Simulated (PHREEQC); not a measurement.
PHREEQC input (ion-association model, wateq4f.dat):

```
SOLUTION 1
  temp 25
  units mol/kgw
  pH 7 charge
  Cl 0.004
  Fe(2) 0.002
END
```

Output:

```
Initial solution 1.

-----------------------------Solution composition------------------------------

	Elements           Molality       Moles

	Cl                4.000e-03   4.000e-03
	Fe(2)             2.000e-03   2.000e-03

----------------------------Description of solution----------------------------

                                       pH  =   6.163      Charge balance
                                       pe  =   4.000
                        Activity of water  =   1.000
                 Ionic strength (mol/kgw)  =   5.983e-03
                       Mass of water (kg)  =   1.000e+00
                 Total alkalinity (eq/kg)  =   3.884e-17
                       Temperature (°C)  =  25.00
                  Electrical balance (eq)  =   7.348e-16
 Percent error, 100*(Cat-|An|)/(Cat+|An|)  =   0.00
                               Iterations  =   5
                                  Total H  = 1.110124e+02
                                  Total O  = 5.550622e+01

----------------------------Distribution of species----------------------------

                                               Log       Log       Log    mole V
   Species          Molality    Activity  Molality  Activity     Gamma  cm³/mol

   H+              7.402e-07   6.874e-07    -6.131    -6.163    -0.032      0.00
   OH-             1.583e-08   1.456e-08    -7.801    -7.837    -0.036     (0)
   H2O             5.551e+01   9.999e-01     1.744    -0.000     0.000     18.07
Cl            4.000e-03
   Cl-             3.992e-03   3.673e-03    -2.399    -2.435    -0.036     (0)
   FeCl+           7.985e-06   7.366e-06    -5.098    -5.133    -0.035     (0)
Fe(2)         2.000e-03
   Fe+2            1.991e-03   1.453e-03    -2.701    -2.838    -0.137     (0)
   FeCl+           7.985e-06   7.366e-06    -5.098    -5.133    -0.035     (0)
   FeOH+           7.243e-07   6.682e-07    -6.140    -6.175    -0.035     (0)
   Fe(OH)2         8.262e-12   8.273e-12   -11.083   -11.082     0.001     (0)
   Fe(OH)3-        4.846e-16   4.471e-16   -15.315   -15.350    -0.035     (0)
H(0)          6.682e-24
   H2              3.341e-24   3.345e-24   -23.476   -23.476     0.001     (0)
O(0)          0.000e+00
   O2              0.000e+00   0.000e+00   -45.430   -45.429     0.001     (0)

------------------------------Saturation indices-------------------------------

  Phase               SI** log IAP   log K(298 K,   1 atm)

  H2(g)           -20.33    -23.48   -3.15  H2
  H2O(g)           -1.51     -0.00    1.51  H2O
  O2(g)           -42.54    -45.43   -2.89  O2

**For a gas, SI = log10(fugacity). Fugacity = pressure * phi / 1 atm.
  For ideal gases, phi = 1.
```

No solid was allowed to form. Rows of some solids may be left out of the saturation table. The pe isn't typed and stays at its default of 4, so the indices of metals, sulfur and redox gases mean little.
